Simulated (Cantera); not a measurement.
An isothermal, constant-pressure homogeneous reactor starts with C₂H₄ : O₂ : N₂ = 0.0032 : 0.0075 : 1 (molar parts), equivalence ratio 1.3, at 1000 K and 5.00 bar. Integrator tolerance rtol = 1e-08.

Cantera simulation using GRI-Mech 3.0 (53 species, 325 reactions); the numbers are that mechanism's predictions, not measurements. GRI-Mech 3.0 was tuned for natural gas; its chemistry of ethylene as a main component is partial and can be far from experiment.

Task: What does this change do: O2 0.0075 to 0.002 parts?

Result: 
```json
[
 {"quantity": "x(C₂H₄) at 200 s", "before": "3.98e-7 (gas-phase equilibrium <1e-12)", "after": "0.00132 (gas-phase equilibrium 1.12e-5)"},
 {"quantity": "x(O₂) at 200 s", "before": "1.63e-7 (gas-phase equilibrium <1e-12)", "after": "<1e-12 (gas-phase equilibrium <1e-12)"},
 {"quantity": "x(C₂H₂) at 200 s", "before": "2.44e-7 (gas-phase equilibrium <1e-12)", "after": "0.000393 (gas-phase equilibrium 2.03e-6)"},
 {"quantity": "x(HCN) at 200 s", "before": "2.84e-11 (gas-phase equilibrium 8.55e-10)", "after": "6.44e-11 (gas-phase equilibrium 0.000362)"},
 {"quantity": "x(O) at 200 s", "before": "<1e-12 (gas-phase equilibrium <1e-12)", "after": "<1e-12 (gas-phase equilibrium <1e-12)"},
 {"quantity": "x(C₂H₆) at 200 s", "before": "3.47e-9 (gas-phase equilibrium <1e-12)", "after": "2.07e-5 (gas-phase equilibrium 3.24e-7)"},
 {"quantity": "x(OH) at 200 s", "before": "3.31e-12 (gas-phase equilibrium <1e-12)", "after": "1.07e-12 (gas-phase equilibrium <1e-12)"}
]
```
GRI-Mech 3.0 stops at C3 and has no aromatics, soot or wall deposition, so with more carbon than oxygen in the feed, carbon stays in small species such as C2H2 where larger ones or solid carbon would form.
